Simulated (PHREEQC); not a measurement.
PHREEQC input (ion-association model, wateq4f.dat):

```
SOLUTION 1
  temp 20
  units mol/kgw
  pH 7 charge
  Cl 0.22178
  Ca 0.11
  Mg 0.00089
END
```

Output (species under 1e-10 mol/kgw left out):

```
Initial solution 1.

-----------------------------Solution composition------------------------------

	Elements           Molality       Moles

	Ca                1.100e-01   1.100e-01
	Cl                2.218e-01   2.218e-01
	Mg                8.900e-04   8.900e-04

----------------------------Description of solution----------------------------

                                       pH  =   6.926      Charge balance
                                       pe  =   4.000
                        Activity of water  =   0.994
                 Ionic strength (mol/kgw)  =   3.327e-01
                       Mass of water (kg)  =   1.000e+00
                 Total alkalinity (eq/kg)  =  -1.076e-17
                       Temperature (°C)  =  20.00
                  Electrical balance (eq)  =  -3.540e-12
 Percent error, 100*(Cat-|An|)/(Cat+|An|)  =  -0.00
                               Iterations  =   4
                                  Total H  = 1.110124e+02
                                  Total O  = 5.550622e+01

----------------------------Distribution of species----------------------------

                                               Log       Log       Log    mole V
   Species          Molality    Activity  Molality  Activity     Gamma  cm³/mol

   H+              1.522e-07   1.187e-07    -6.818    -6.926    -0.108      0.00
   OH-             8.522e-08   5.688e-08    -7.069    -7.245    -0.176     (0)
   H2O             5.551e+01   9.943e-01     1.744    -0.002     0.000     18.05
Ca            1.100e-01
   Ca+2            1.100e-01   3.136e-02    -0.959    -1.504    -0.545     (0)
   CaOH+           5.974e-08   4.361e-08    -7.224    -7.360    -0.137     (0)
Cl            2.218e-01
   Cl-             2.218e-01   1.497e-01    -0.654    -0.825    -0.171     (0)
Mg            8.900e-04
   Mg+2            8.900e-04   2.779e-04    -3.051    -3.556    -0.506     (0)
   MgOH+           7.219e-09   5.340e-09    -8.142    -8.272    -0.131     (0)

------------------------------Saturation indices-------------------------------

  Phase               SI** log IAP   log K(293 K,   1 atm)

  Brucite          -6.89     10.29   17.18  Mg(OH)2
  H2(g)           -21.85    -24.98   -3.13  H2
  H2O(g)           -1.64     -0.00    1.64  H2O
  O2(g)           -41.21    -44.07   -2.85  O2
  Portlandite     -10.84     12.34   23.19  Ca(OH)2

**For a gas, SI = log10(fugacity). Fugacity = pressure * phi / 1 atm.
  For ideal gases, phi = 1.
```

No solid was allowed to form. Rows of some solids may be left out of the saturation table. The pe isn't typed and stays at its default of 4, so the indices of metals, sulfur and redox gases mean little.
